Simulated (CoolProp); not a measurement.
The fluid at 293.15 K and 0.426 MPa flows at 0.074 m/s in a round tube of 6 mm bore and 45 µm roughness, fully developed (64/Re and Nu = 3.66 if laminar; Colebrook and Gnielinski if turbulent). The same conditions are run with several fluids, on thermodynamics alone (safety and materials aside).

Computed with CoolProp (reference Helmholtz-energy equation of state of each fluid (R152A: Outcalt 1996; methane: Setzmann 1991; normal hydrogen: Leachman 2009; CHF3 (R23): Penoncello 2003; propylene: Lemmon 2013)).

| fluid | Reynolds number | Darcy friction factor | pressure drop (Pa/m) | heat-transfer coefficient (W/(m² K)) | mass flow (kg/h) |
|---|---|---|---|---|---|
| R152A | 520 | 0.123 | ? | 8.59 | 0.0969 |
| methane | ? | ? | 0.729 | 20.5 | ? |
| normal hydrogen | ? | 3.61 | ? | 112 | ? |
| CHF3 (R23) | 383 | 0.167 | ? | 8.43 | 0.0955 |
| propylene | 416 | 0.154 | 0.554 | 10.3 | 0.0594 |

Question: Complete the blanks.

Answer: 
- R152A, pressure drop (Pa/m): 0.722
- methane, Reynolds number: 113
- methane, Darcy friction factor: 0.565
- methane, mass flow (kg/h): 0.0213
- normal hydrogen, Reynolds number: 17.7
- normal hydrogen, pressure drop (Pa/m): 0.579
- normal hydrogen, mass flow (kg/h): 0.00265
- CHF3 (R23), pressure drop (Pa/m): 0.966

Transport values come from each fluid's own correlations; those of R152A, propylene are estimates that may be off by 10 % or more.
